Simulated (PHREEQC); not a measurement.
Part of a PHREEQC output (ion-association model, wateq4f.dat) (species under 1e-09 mol/kgw left out):

```
Initial solution 1.

-----------------------------Solution composition------------------------------

	Elements           Molality       Moles

	K                 2.500e-02   2.500e-02
	N(5)              1.300e-02   1.300e-02
	P                 2.500e-02   2.500e-02

----------------------------Description of solution----------------------------

                                       pH  =   2.394      Charge balance
                                       pe  =   4.000
                        Activity of water  =   0.999
                 Ionic strength (mol/kgw)  =   2.961e-02
                       Mass of water (kg)  =   1.000e+00
                 Total alkalinity (eq/kg)  =  -1.300e-02
                       Temperature (°C)  =  25.00
                  Electrical balance (eq)  =   1.104e-12
 Percent error, 100*(Cat-|An|)/(Cat+|An|)  =   0.00
                               Iterations  =  10
                                  Total H  = 1.110754e+02
                                  Total O  = 5.564522e+01

----------------------------Distribution of species----------------------------

                                               Log       Log       Log    mole V
   Species          Molality    Activity  Molality  Activity     Gamma  cm³/mol

   H+              4.611e-03   4.033e-03    -2.336    -2.394    -0.058      0.00
   H2O             5.551e+01   9.989e-01     1.744    -0.000     0.000     18.07
K             2.500e-02
   K+              2.500e-02   2.114e-02    -1.602    -1.675    -0.073     (0)
   KHPO4-          1.054e-08   9.029e-09    -7.977    -8.044    -0.067     (0)
N(5)          1.300e-02
   NO3-            1.300e-02   1.094e-02    -1.886    -1.961    -0.075     (0)
P             2.500e-02
   H2PO4-          1.661e-02   1.423e-02    -1.780    -1.847    -0.067     (0)
   H3PO4           8.390e-03   8.447e-03    -2.076    -2.073     0.003     (0)
   HPO4-2          4.114e-07   2.190e-07    -6.386    -6.659    -0.274     (0)
   KHPO4-          1.054e-08   9.029e-09    -7.977    -8.044    -0.067     (0)

------------------------------Saturation indices-------------------------------

  Phase               SI** log IAP   log K(298 K,   1 atm)

  H2(g)           -12.79    -15.94   -3.15  H2
  H2O(g)           -1.51     -0.00    1.51  H2O
  O2(g)           -57.61    -60.50   -2.89  O2

**For a gas, SI = log10(fugacity). Fugacity = pressure * phi / 1 atm.
  For ideal gases, phi = 1.
```

### Question
What share of the P does its main species hold, and what mean charge does dissolved P carry?

### Answer
H2PO4- holds 66 % of the P; over all its species the charge per P is -0.66.

Precipitation was switched off in this run. H3PO4, which wateq4f.dat lacks, is added to it with the constant of phreeqc.dat. Rows of some solids may be left out of the saturation table. The pe isn't typed and stays at its default of 4, so the indices of metals, sulfur and redox gases mean little.
